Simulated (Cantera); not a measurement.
Feed: 1 mol Pb, 0.52 mol CO, 0.49 mol NH3, held at 727 °C and 10000 Pa.

Method: chemical equilibrium by Gibbs-energy minimisation in Cantera with the NASA 1993 tables (ideal gas, pure condensed phases). Candidate condensed phases: C, C6H6, C7H8, C8H18, H2O, Pb, PbO, PbO2, Pb3O4; 139 gas species. Rates play no part.

Base state: H2 0.486, CO 0.333, N2 0.166, H2O 0.00640, CO2 0.00628, CH4 0.00226, Pb 0.000162 (mole fractions); condensed: C(graphite) + Pb(l).

Task: What changes in the equilibrium state with this change: Pb replaced by Fe?

Result: 
```json
[
 {"species": "H2", "before": "0.486", "after": "0.486"},
 {"species": "CO", "before": "0.333", "after": "0.333"},
 {"species": "N2", "before": "0.166", "after": "0.166"},
 {"species": "Pb", "before": "0.000162", "after": "0"},
 {"species": "CH4", "before": "0.00226", "after": "0.00226"},
 {"species": "H2O", "before": "0.00640", "after": "0.00640"},
 {"species": "CO2", "before": "0.00628", "after": "0.00629"},
 {"species": "C(graphite), mol", "before": "0.0154", "after": "0.0154"},
 {"species": "Pb(l), mol", "before": "1.000", "after": "0"},
 {"species": "Fe(α), mol", "before": "0", "after": "1.00"}
]
```
Condensed phases not in the tables: cementite and carbon dissolved in iron. Further candidate phases: Fe, Fe(CO)5, FeO, Fe(OH)2, Fe(OH)3, Fe2O3, Fe3O4.
